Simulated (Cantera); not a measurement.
Cantera with NASA thermochemical tables; ideal gases at 1 bar, condensed phases pure. Values are per mole of reaction as written; species without (g) are pure solids or liquids, kept so even where they would boil at 1 bar.

2 NH3(g) + 6 HgO = 6 Hg + N2(g) + 3 H2O2(g)

| T (K) | ΔH° (kJ) | ΔS° (J/K) | ΔG° (kJ) | log10 K |
|---|---|---|---|---|
| 300 | 227.6 | 544.0 | 64.4 | -11.22 |
| 425 | 224.4 | 535.2 | -3.1 | 0.38 |
| 475 | 222.3 | 530.5 | -29.7 | 3.27 |
| 525 | [?] | [?] | [?] | [?] |
| 575 | 216.9 | 520.3 | -82.3 | 7.47 |
| 625 | 213.8 | 515.1 | -108.2 | 9.04 |
| 675 | 210.4 | 510.0 | -133.8 | 10.35 |
| 725 | [?] | [?] | [?] | [?] |
| 775 | 203.3 | 500.1 | -184.3 | 12.42 |

**Question.** Complete the blanks.

**Answer.** 
- 525, ΔH° (kJ): 219.7
- 525, ΔS° (J/K): 525.5
- 525, ΔG° (kJ): -56.1
- 525, log10 K: 5.59
- 725, ΔH° (kJ): 206.9
- 725, ΔS° (J/K): 505.0
- 725, ΔG° (kJ): -159.2
- 725, log10 K: 11.47
